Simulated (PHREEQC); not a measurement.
Part of a PHREEQC output (ion-association model, wateq4f.dat) (species under 1e-09 mol/kgw left out):

```
Initial solution 1.

-----------------------------Solution composition------------------------------

	Elements           Molality       Moles

	B                 4.800e-03   4.800e-03
	Cl                5.200e-03   5.200e-03
	F                 7.530e-02   7.530e-02
	N(-3)             1.720e-02   1.720e-02
	Si                8.600e-03   8.600e-03

----------------------------Description of solution----------------------------

                                       pH  =   2.248      Charge balance
                                       pe  =   4.000
                        Activity of water  =   0.999
                 Ionic strength (mol/kgw)  =   3.054e-02
                       Mass of water (kg)  =   1.000e+00
                 Total alkalinity (eq/kg)  =  -6.330e-02
                       Temperature (°C)  =  82.00
                  Electrical balance (eq)  =   1.926e-12
 Percent error, 100*(Cat-|An|)/(Cat+|An|)  =   0.00
                               Iterations  =   9
                                  Total H  = 1.111155e+02
                                  Total O  = 5.551609e+01

----------------------------Distribution of species----------------------------

                                               Log       Log       Log    mole V
   Species          Molality    Activity  Molality  Activity     Gamma  cm³/mol

   H+              6.561e-03   5.643e-03    -2.183    -2.248    -0.065      0.00
   H2O             5.551e+01   9.990e-01     1.744    -0.000     0.000     18.56
B             4.800e-03
   BF4-            3.713e-03   3.036e-03    -2.430    -2.518    -0.087     (0)
   H3BO3           6.879e-04   6.927e-04    -3.162    -3.159     0.003     (0)
   BF3OH-          2.537e-04   2.074e-04    -3.596    -3.683    -0.087     (0)
   BF2(OH)2-       1.451e-04   1.187e-04    -3.838    -3.926    -0.087     (0)
   BF(OH)3-        3.770e-07   3.083e-07    -6.424    -6.511    -0.087     (0)
Cl            5.200e-03
   Cl-             5.200e-03   4.299e-03    -2.284    -2.367    -0.083     (0)
F             7.530e-02
   HF              1.758e-02   1.771e-02    -1.755    -1.752     0.003     (0)
   SiF6-2          6.784e-03   3.326e-03    -2.169    -2.478    -0.310     (0)
   BF4-            3.713e-03   3.036e-03    -2.430    -2.518    -0.087     (0)
   F-              8.200e-04   6.772e-04    -3.086    -3.169    -0.083     (0)
   BF3OH-          2.537e-04   2.074e-04    -3.596    -3.683    -0.087     (0)
   BF2(OH)2-       1.451e-04   1.187e-04    -3.838    -3.926    -0.087     (0)
   H2F2            8.502e-05   8.562e-05    -4.070    -4.067     0.003     (0)
   HF2-            6.186e-05   5.108e-05    -4.209    -4.292    -0.083     (0)
   BF(OH)3-        3.770e-07   3.083e-07    -6.424    -6.511    -0.087     (0)
N(-3)         1.720e-02
   NH4+            1.720e-02   1.430e-02    -1.764    -1.845    -0.080     (0)
   NH3             4.134e-08   4.134e-08    -7.384    -7.384     0.000     (0)
Si            8.600e-03
   SiF6-2          6.784e-03   3.326e-03    -2.169    -2.478    -0.310     (0)
   H4SiO4          1.816e-03   1.829e-03    -2.741    -2.738     0.003     (0)

------------------------------Saturation indices-------------------------------

  Phase               SI** log IAP   log K(355 K,   1 atm)

  Chalcedony        0.26     -2.74   -3.00  SiO2
  Cristobalite      0.20     -2.74   -2.94  SiO2
  H2(g)           -12.50    -15.85   -3.36  H2
  H2O(g)           -0.27     -0.00    0.27  H2O
  NH3(g)           -8.19     -7.38    0.81  NH3
  O2(g)           -42.12    -45.23   -3.11  O2
  Quartz            0.54     -2.74   -3.28  SiO2
  Silicagel        -0.24     -2.74   -2.50  SiO2
  SiO2(a)          -0.42     -2.74   -2.32  SiO2

**For a gas, SI = log10(fugacity). Fugacity = pressure * phi / 1 atm.
  For ideal gases, phi = 1.
```

Question: What share of the B does its main species hold, and what mean charge does dissolved B carry?

Answer: BF4- holds 77 % of the B; over all its species the charge per B is -0.86.

No solid was allowed to form. Saturation is exceeded, for instance for Quartz (slow to form), Chalcedony (slow to form); the values hold only as long as no solid forms. Species that the database lacks are ignored. At this temperature some constants are extrapolated from 25 °C, and those without enthalpy data are left unchanged. SiF6-2 is the database's only silicon fluoride. Real BF4- forms and hydrolyses slowly; the run takes it at equilibrium. Rows of some solids may be left out of the saturation table. The pe isn't typed and stays at its default of 4, so the indices of metals, sulfur and redox gases mean little. Solids whose constants lack an enthalpy keep their 25 °C log K in the table.
